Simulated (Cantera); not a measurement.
Thermodynamics of nitride etching, feed TiN + O2 + H2

A closed system holds: 1 mol TiN, 0.23 mol O2, a varied amount of H2, at 0.0233 Torr.

Equilibrium computed with Cantera from the NASA thermochemical tables; the gas is ideal and each condensed phase is pure. Candidate condensed phases: H2O, Ti, TiN, TiO, TiO2, Ti2O3, Ti3O5, Ti4O7; 27 gas species. Mutual solubility and eutectic melting of coexisting phases are not modelled. TiN, TiO: taken at fixed stoichiometry. Condensed phases not in the tables: solid solutions among these carbides, nitrides and lower oxides. Rates play no part.

Question: Map the stable condensed phases over T = 1200, 1250, 1300, 1350, 1400, 1450, 1500, 1550, 1600, 1650, 1700, 1750, 1800 K and n(H2) in mol = 0.98, 1.7, 3, 5.4, 9.5, 17, 29, 52, 92.

Answer: 
```
T in K \ n(H2) in mol
         0.98  1.7    3  5.4  9.5   17   29   52   92
   1800     A    A    A    A    A    A    A    A    A
   1750     A    A    A    A    A    A    A    A    A
   1700     B    A    A    A    A    A    A    A    A
   1650     B    B    B    A    A    A    A    A    A
   1600     B    B    B    B    B    A    A    A    A
   1550     B    B    B    B    B    B    B    A    A
   1500     B    B    B    B    B    B    B    B    B
   1450     B    B    B    B    B    B    B    B    B
   1400     B    B    B    B    B    B    B    B    B
   1350     B    B    B    B    B    B    B    B    B
   1300     B    B    B    B    B    B    B    B    B
   1250     B    B    B    B    B    B    B    B    B
   1200     B    B    B    B    B    B    B    B    B
```
A: TiN + TiO; B: TiN + Ti2O3.
